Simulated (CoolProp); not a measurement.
A single-stage vapour-compression cycle with the fluid: evaporating at 278.15 K (dew point), condensing at 300.15 K (bubble point), superheat 2 K, subcooling 0 K, compressor efficiency 0.85, no pressure losses. The same conditions are run with several fluids, on thermodynamics alone (safety and materials aside).

Computed with CoolProp (reference Helmholtz-energy equation of state of each fluid (R1123: Akasaka 2020; CH3F (R41): Lemmon 2006; R1234yf: Lemmon 2022; n-butane: Bücker 2006; R143a: Lemmon and Jacobsen 2000; n-pentane: Thol 2019)).

```json
[
 {"fluid": "R1123", "cooling COP": "8.64", "pressure ratio": "1.78", "discharge temperature (K)": "310.1", "refrigerating effect (kJ/kg)": "[?]", "volumetric capacity (kJ/m³)": "7350"},
 {"fluid": "CH3F (R41)", "cooling COP": "7.96", "pressure ratio": "[?]", "discharge temperature (K)": "320.8", "refrigerating effect (kJ/kg)": "257", "volumetric capacity (kJ/m³)": "12400"},
 {"fluid": "R1234yf", "cooling COP": "9.37", "pressure ratio": "1.94", "discharge temperature (K)": "[?]", "refrigerating effect (kJ/kg)": "132", "volumetric capacity (kJ/m³)": "[?]"},
 {"fluid": "n-butane", "cooling COP": "9.85", "pressure ratio": "[?]", "discharge temperature (K)": "303.2", "refrigerating effect (kJ/kg)": "331", "volumetric capacity (kJ/m³)": "1080"},
 {"fluid": "R143a", "cooling COP": "[?]", "pressure ratio": "1.84", "discharge temperature (K)": "307.5", "refrigerating effect (kJ/kg)": "[?]", "volumetric capacity (kJ/m³)": "4720"},
 {"fluid": "n-pentane", "cooling COP": "9.95", "pressure ratio": "2.41", "discharge temperature (K)": "302.0", "refrigerating effect (kJ/kg)": "334", "volumetric capacity (kJ/m³)": "322"}
]
```

**Question.** Some entries are withheld; supply them.

**Answer.** 
- R1123, refrigerating effect (kJ/kg): 133
- CH3F (R41), pressure ratio: 1.72
- R1234yf, discharge temperature (K): 302.5
- R1234yf, volumetric capacity (kJ/m³): 2710
- n-butane, pressure ratio: 2.08
- R143a, cooling COP: 9.10
- R143a, refrigerating effect (kJ/kg): 150
